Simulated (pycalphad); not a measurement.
Invariant reactions of B-Hf

All values are pycalphad results on the COST 507 light-alloy database (1999) (1 atm), not direct measurements. These are 1990s assessments: newer ones move some temperatures and phases. Diffusion is slow at the low end, where real alloys seldom reach equilibrium.

```
type           reaction on cooling   T (K)  Hf in phase 1 (wt.%)  Hf in phase 2 (wt.%)  Hf in phase 3 (wt.%)
----------  ----------------------  ------  --------------------  --------------------  --------------------
peritectic       B2M + liquid → BM  2377.1                  89.2                  94.3                  98.3
eutectic    liquid → β-boron + B2M  2337.9                  none                  14.2                  89.2
eutectic         liquid → BM + bcc  2153.6                  94.3                  98.9                 99.94
```

Phases 1 to 3 are ordered by rising Hf content. The map covers 500 K to 3900 K; reactions that its mapper missed or could not classify are not listed.

Database names, with the compositions (at.%) that they take in these runs: B2M: B 67 Hf 33; BM: B 50 Hf 50. An entry "none" or "no" means that the model of the phase leaves that element out.
